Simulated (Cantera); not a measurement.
Source: NASA polynomial tables (part measured, part estimated), evaluated in Cantera. Values are per mole of reaction as written; species without (g) are pure solids or liquids, kept so even where they would boil at 1 bar.

2 N2(g) + 6 H(g) + 2 Cr2O3 = 3 H2O2(g) + 4 CrN, with ΔH° = 83.9 kJ and ΔS° = -379.3 J/K at 300 K.

**Question.** How far is the shortcut ΔG° ≈ ΔH°(300 K) − T·ΔS°(300 K) from the full temperature-dependent value at 1348, 1498, 1648, 1798 K?

**Answer.** 
| T (K) | shortcut (kJ) | full (kJ) | difference (kJ) | difference in log10 K |
|---|---|---|---|---|
| 1348 | 595.2 | 661.7 | -66.5 | 2.58 |
| 1498 | 652.1 | 732.5 | -80.4 | 2.80 |
| 1648 | 709.0 | 803.7 | -94.8 | 3.00 |
| 1798 | 765.9 | 875.2 | -109.4 | 3.18 |
The shortcut ignores the heat-capacity change of the reaction.
